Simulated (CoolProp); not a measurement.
The fluid at 305.24 K and 1.3 MPa expands adiabatically to 0.125 MPa with isentropic efficiency 0.8. The same conditions are run with several fluids, on thermodynamics alone (safety and materials aside).

Model: reference Helmholtz-energy equation of state of each fluid (sulfur hexafluoride: Guder 2009; CHF3 (R23): Penoncello 2003; methane: Setzmann 1991; dry air: Lemmon 2000; C2F6 (R116): Lemmon 2006), in CoolProp. Blends and air are pseudo-pure fits.

```json
[
 {"fluid": "sulfur hexafluoride", "work (kJ/kg)": "26.7", "final temperature (K)": "250.7", "final density (kg/m³)": "8.98"},
 {"fluid": "CHF3 (R23)", "work (kJ/kg)": "51.4", "final temperature (K)": "215.3", "final density (kg/m³)": "5.05"},
 {"fluid": "methane", "work (kJ/kg)": "222", "final temperature (K)": "197.4", "final density (kg/m³)": "1.23"},
 {"fluid": "dry air", "work (kJ/kg)": "119", "final temperature (K)": "184.9", "final density (kg/m³)": "2.36"},
 {"fluid": "C2F6 (R116)", "work (kJ/kg)": "28.8", "final temperature (K)": "256.0", "final density (kg/m³)": "8.29"}
]
```
